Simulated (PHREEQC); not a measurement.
0.5 mol of Pyrochroite (Mn(OH)2) is brought to equilibrium with 1 kg of water holding 0.012 mol MgCl2, with rising amounts of MnCl2, at 25 °C. No oxygen is let in. No CO2 enters from the air. Solids allowed: Pyrochroite, Brucite. Others were left out.

All values are PHREEQC results (ion-association model, wateq4f.dat), not measurements.

```
MnCl2 added (mol)    pH  Brucite (mol)  Mn+2 (mol/kgw)  MnCl+ (mol/kgw)
-----------------  ----  -------------  --------------  ---------------
0                  9.53       0.000225        0.000268          1.35e-5
0.00833             ___              0         0.00773         0.000571
0.0167             8.70              0          0.0152          0.00143
0.025              8.63              0          0.0224          0.00250
0.0333              ___              0          0.0294          0.00376
0.0417             8.55              0          0.0363          0.00520
0.05                ___              0          0.0430          0.00677
0.0583             8.49              0          0.0495          0.00847
0.0667              ___              0          0.0560           0.0103
0.075              8.46              0          0.0622           0.0122
0.0833             8.44              0          0.0684           0.0142
0.0917             8.43              0          0.0745           0.0164
0.1                8.42              0          0.0805           0.0186
```

Some entries are withheld; supply them.


- 0.00833, pH: 8.82
- 0.0333, pH: 8.58
- 0.05, pH: 8.52
- 0.0667, pH: 8.47

Complexes and solids missing from the database can't appear.
